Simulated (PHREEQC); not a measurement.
PHREEQC input (ion-association model, phreeqc.dat):

```
SOLUTION 1
  temp 20
  units mol/kgw
  pH 7 charge
  F 0.32735
  Na 0.00035
  Si 0.014
END
```

Output:

```
Initial solution 1.

-----------------------------Solution composition------------------------------

	Elements           Molality       Moles

	F                 3.274e-01   3.274e-01
	Na                3.500e-04   3.500e-04
	Si                1.400e-02   1.400e-02

----------------------------Description of solution----------------------------

                                       pH  =   1.478      Charge balance
                                       pe  =   4.000
    Specific Conductance (µS/cm,  20°C)  = 10812
                        Density (g/cm³)  =   1.00160
                               Volume (L)  =   1.00529
                        Activity of water  =   0.995
                 Ionic strength (mol/kgw)  =   5.341e-02
                       Mass of water (kg)  =   1.000e+00
                 Total alkalinity (eq/kg)  =  -3.270e-01
                       Temperature (°C)  =  20.00
                  Electrical balance (eq)  =  -2.027e-12
 Percent error, 100*(Cat-|An|)/(Cat+|An|)  =  -0.00
                               Iterations  =  11
                                  Total H  = 1.112834e+02
                                  Total O  = 5.550622e+01

----------------------------Distribution of species----------------------------

                                               Log       Log       Log    mole V
   Species          Molality    Activity  Molality  Activity     Gamma  cm³/mol

   H+              3.906e-02   3.328e-02    -1.408    -1.478    -0.070      0.00
   OH-             2.532e-13   2.047e-13   -12.597   -12.689    -0.092     -4.09
   H2O             5.551e+01   9.950e-01     1.744    -0.002     0.000     18.05
F             3.274e-01
   HF              2.268e-01   2.296e-01    -0.644    -0.639     0.005     12.26
   SiF6-2          1.400e-02   6.412e-03    -1.854    -2.193    -0.339     42.95
   F-              6.220e-03   5.028e-03    -2.206    -2.299    -0.092     -1.21
   HF2-            5.187e-03   4.247e-03    -2.285    -2.372    -0.087     21.99
   NaF             8.207e-07   8.308e-07    -6.086    -6.080     0.005      7.06
H(0)          1.630e-14
   H2              8.148e-15   8.249e-15   -14.089   -14.084     0.005     28.61
Na            3.500e-04
   Na+             3.492e-04   2.872e-04    -3.457    -3.542    -0.085     -1.48
   NaF             8.207e-07   8.308e-07    -6.086    -6.080     0.005      7.06
   NaOH            5.806e-27   5.878e-27   -26.236   -26.231     0.005     (0)
O(0)          0.000e+00
   O2              0.000e+00   0.000e+00   -65.864   -65.858     0.005     29.98
Si            1.400e-02
   SiF6-2          1.400e-02   6.412e-03    -1.854    -2.193    -0.339     42.95
   H4SiO4          1.296e-13   1.312e-13   -12.887   -12.882     0.005     52.53
   H3SiO4-         5.973e-22   4.858e-22   -21.224   -21.314    -0.090     28.01
   H2SiO4-2        1.524e-33   7.100e-34   -32.817   -33.149    -0.332     (0)

------------------------------Saturation indices-------------------------------

  Phase               SI** log IAP   log K(293 K,   1 atm)

  Chalcedony       -9.27    -12.88   -3.61  SiO2
  H2(g)           -11.00    -14.08   -3.09  H2
  H2O(g)           -1.64     -0.00    1.63  H2O
  O2(g)           -63.00    -65.86   -2.85  O2
  Quartz           -8.82    -12.88   -4.06  SiO2
  SiO2(a)         -10.12    -12.88   -2.75  SiO2

**For a gas, SI = log10(fugacity). Fugacity = pressure * phi / 1 atm.
  For ideal gases, phi = 1.
```

This is a speciation only: nothing precipitates in the calculation. SiF6-2 is the database's only silicon fluoride. Rows of some solids may be left out of the saturation table. The pe isn't typed and stays at its default of 4, so the indices of metals, sulfur and redox gases mean little. The printed conductance leaves out ions that have no diffusion coefficient in the database.
